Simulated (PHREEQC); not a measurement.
**Reverse-osmosis permeate (model solution)**

A made-up water analysis in mg/kgw, 20 °C, pH 5.74, pe 12.6: Na 0.85; K 1.17; Ca 4.28; Mg 3.33; Cl 2.94; S(6) as SO4 12.3; Alkalinity as HCO3 12.6; Ba 0.0348; Li 0.00589; N(5) as NO3 0.00761; F 0.22.

Valence states are taken as typed.

Model: ion-association model, wateq4f.dat, run in PHREEQC.

Each row changes one thing in this solution. This is a speciation only: nothing precipitates in the calculation.

```csv
case,CO2 (mol/kgw),SO4-2 (mol/kgw),MgSO4 (mol/kgw),CaSO4 (mol/kgw),HF (mol/kgw),KSO4- (mol/kgw),SI of Barite (BaSO4),SI of Fluorite (CaF2)
as made,0.000881,0.000123,2.61e-6,1.88e-6,2.77e-8,2.08e-8,-0.59,-3.29
pH from 5.74 to 6.74 at the same alkalinity,8.73e-5,0.000123,2.61e-6,1.88e-6,2.77e-9,2.08e-8,-0.59,-3.29
K from 1.17 to 2.34 mg/kgw,0.000881,0.000123,2.60e-6,1.88e-6,2.76e-8,4.14e-8,-0.59,-3.29
S(6) from 12.3 to 6.15 mg/kgw,0.000883,6.17e-5,1.34e-6,9.65e-7,2.77e-8,1.05e-8,-0.87,-3.28
pH from 5.74 to 5.5 at the same alkalinity,0.00154,0.000123,2.60e-6,1.88e-6,4.80e-8,2.08e-8,-0.59,-3.29
```

Complexes and solids missing from the database can't appear.
